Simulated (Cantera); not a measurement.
**SF6 + O2 (abatement and gas-phase synthesis)**

Feed: 1 mol SF6, 0.81 mol O2, equilibrated at 0.165 Torr.

Cantera equilibrium calculation (NASA polynomials, part measured and part estimated; ideal gas, pure solids and liquids). Candidate condensed phases: S; 25 gas species. Equilibrium is a limit: real reactors are often held back by kinetics, nucleation or transport.

| T (K) | x SF6 | x O2 | x F | x SO2F2 | x F2 | x SF4 | x SF5 | x SOF2 |
|---|---|---|---|---|---|---|---|---|
| 750 | 0.552 | 0.447 | 6.44e-5 | 1.61e-5 | 6.78e-8 | 6.29e-11 | 3.03e-11 | <1e-12 |
| 775 | 0.552 | 0.447 | 0.000145 | 3.63e-5 | 1.48e-7 | 3.07e-10 | 1.03e-10 | 1.84e-12 |
| 800 | 0.552 | 0.447 | 0.000311 | 7.79e-5 | 3.08e-7 | 1.35e-9 | 3.27e-10 | 1.12e-11 |
| 825 | 0.552 | 0.447 | 0.000636 | 0.000159 | 6.11e-7 | 5.46e-9 | 9.64e-10 | 6.08e-11 |
| 850 | 0.552 | 0.447 | 0.00125 | 0.000312 | 1.16e-6 | 2.03e-8 | 2.67e-9 | 2.99e-10 |
| 875 | 0.551 | 0.446 | 0.00235 | 0.000589 | 2.14e-6 | 7.00e-8 | 6.96e-9 | 1.35e-9 |
| 900 | 0.550 | 0.445 | 0.00429 | 0.00107 | 3.78e-6 | 2.25e-7 | 1.72e-8 | 5.57e-9 |
| 925 | 0.547 | 0.443 | 0.00755 | 0.00189 | 6.48e-6 | 6.79e-7 | 4.05e-8 | 2.13e-8 |
x: gas mole fraction; nothing condenses.

From 750 K to 925 K nothing is condensed.
